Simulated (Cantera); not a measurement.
What does this Cantera script print?

```python
import numpy as np
import cantera as ct

gas_names = """
    O2 H2O
""".split()
cond_names = """
    Ba(L) BaO(s) BaO2H2(L)
""".split()


def load(file, names, dense=False):
    # The tables refer to 1 bar. Condensed volumes are neglected.
    table = {s.name: s for s in ct.Species.list_from_file(file)}
    out = []
    for n in names:
        d = dict(table[n].input_data)
        d["thermo"] = dict(d["thermo"], **{"reference-pressure": 1e5})
        if dense:
            d["equation-of-state"] = {"model": "constant-volume", "density": "1e6 g/cm^3"}
        out.append(ct.Species.from_dict(d))
    return out


species = {s.name: s for s in load("nasa_gas.yaml", gas_names) + load("nasa_condensed.yaml", cond_names)}
T = 1350
g = {n: (s.thermo.h(T) - T * s.thermo.s(T)) / (ct.gas_constant * T * np.log(10)) for n, s in species.items()}
valid = cond_names  # the entries whose range holds T


def stable(la, lb):
    # potentials (over RT ln 10) of the two non-metals from log10 p(O2) and log10 p(H2O) in bar
    mu = {}
    mu["O"] = (g["O2"] + la) / 2
    mu["H"] = (g["H2O"] + lb - 1 * mu["O"]) / 2
    cost = {}
    for n in valid:
        c = species[n].composition
        cost[n] = (g[n] - sum(c.get(e, 0) * m for e, m in mu.items())) / c["Ba"]
    return min(cost, key=cost.get)


results = []
for lb in [1, -0.1, -1.2, -2.3, -3.4, -4.5, -5.5, -6.6, -7.7, -8.8, -9.9, -11]:
    row = [stable(la, lb) for la in [-10, -9.2, -8.5, -7.7, -6.9, -6.2, -5.4, -4.6, -3.8, -3.1, -2.3, -1.5, -0.8, 0]]
    results.append(row)
    print(f"{lb:6.1f}  " + " ".join(f"{valid.index(n):x}" for n in row))
print("key: " + ", ".join(f"{i:x} {n}" for i, n in enumerate(valid)))
```

Result:

```
   1.0  2 2 2 2 2 2 2 2 2 2 2 2 2 2
  -0.1  1 1 1 1 1 1 1 1 1 1 1 1 1 1
  -1.2  1 1 1 1 1 1 1 1 1 1 1 1 1 1
  -2.3  1 1 1 1 1 1 1 1 1 1 1 1 1 1
  -3.4  1 1 1 1 1 1 1 1 1 1 1 1 1 1
  -4.5  1 1 1 1 1 1 1 1 1 1 1 1 1 1
  -5.5  1 1 1 1 1 1 1 1 1 1 1 1 1 1
  -6.6  1 1 1 1 1 1 1 1 1 1 1 1 1 1
  -7.7  1 1 1 1 1 1 1 1 1 1 1 1 1 1
  -8.8  1 1 1 1 1 1 1 1 1 1 1 1 1 1
  -9.9  1 1 1 1 1 1 1 1 1 1 1 1 1 1
 -11.0  1 1 1 1 1 1 1 1 1 1 1 1 1 1
key: 0 Ba(L), 1 BaO(s), 2 BaO2H2(L)
```

Cantera with NASA thermochemical tables; ideal gases at 1 bar, condensed phases pure. Not in the tables: the peroxide.
